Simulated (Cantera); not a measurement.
**SiO2 + CO + H2 (carbothermic reduction)**

A closed system holds: 1 mol SiO2, 2.4 mol CO, 11 mol H2.

These are equilibrium values from Cantera (NASA tables, ideal gas, pure condensed phases), not measurements of a reactor. Candidate condensed phases: C, C6H6, C7H8, C8H18, H2O, Si, SiC, SiO2; 123 gas species. The tables hold silica as quartz up to 1696 K and as liquid above; real silica turns to tridymite and cristobalite and melts near 1996 K. The numbers say what is thermodynamically allowed, not how fast it happens.

Stable condensed phases:

```
T in K \ P in Pa
              10      42     180     750    3200   13000   56000  240000 1000000
   2550        A       A       A       A       A       A       A       A       B
   2400        A       A       A       A       A       A       A       B       B
   2250        A       A       A       A       A       A       B       B       B
   2100        A       A       A       A       A       B       B       B       B
   1950        A       A       A       B       B       B       B       B       B
   1800        A       B       B       B       B       B       B       B       B
   1650        B       B       B       B       B       B       B       B       B
   1500        B       B       B       B       B       B       B       B       B
   1350        B       B       B       B       B       B       B       B       B
   1200        B       B       B       B       B       B       B       B       B
   1050        B       B       B       B       B       B       B       B       B
    900        C       C       C       C       C       C       C       B       B
```

A: gas only; B: SiO2; C: C + SiO2.
